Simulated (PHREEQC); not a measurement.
0.065 g of hydrous ferric oxide (600 m²/g; 0.2 weak and 0.005 strong sites per Fe, Dzombak-Morel constants, diffuse double layer) in 1 kg of water with 0.3 mol/kgw of an inert sodium salt and 0.00016 mmol/kgw NaAsO2, at 25 °C; the pH is set by adding NaOH or the inert anion's acid. No oxygen is let in. CO2 from the air is kept out. Precipitation was switched off in this run.

Equilibrium calculation in PHREEQC: ion-association model, wateq4f.dat.

| pH | As sorbed (%) | surface charge σ (C/m²) | surface potential ψ (mV) |
|---|---|---|---|
| 3 | 21.5 | 0.368 | 126 |
| 3.38 | 39.1 | 0.364 | 125 |
| 3.75 | 58.7 | 0.357 | 124 |
| 4.12 | ___ | 0.343 | 122 |
| 4.5 | 85.0 | 0.318 | 118 |
| 4.88 | 90.5 | 0.282 | 112 |
| 5.25 | 93.3 | ___ | 104 |
| 5.62 | 94.8 | 0.196 | 94 |
| 6 | ___ | 0.154 | 83 |
| 6.38 | 96.2 | 0.116 | 70 |
| 6.75 | 96.5 | 0.085 | 56 |
| 7.12 | 96.7 | 0.058 | 42 |
| 7.5 | 96.7 | ___ | 26 |
| 7.88 | 96.6 | 0.012 | 10 |
| 8.25 | 96.3 | -0.008 | ___ |
| 8.62 | 95.6 | -0.028 | -22 |
| 9 | 93.6 | -0.051 | -38 |

### Question
Fill in the missing entries.

### Answer

- 4.12, As sorbed (%): 74.7
- 5.25, surface charge σ (C/m²): 0.240
- 6, As sorbed (%): 95.7
- 7.5, surface charge σ (C/m²): 0.034
- 8.25, surface potential ψ (mV): -6

The oxide is taken as insoluble; below pH 4 it would dissolve.
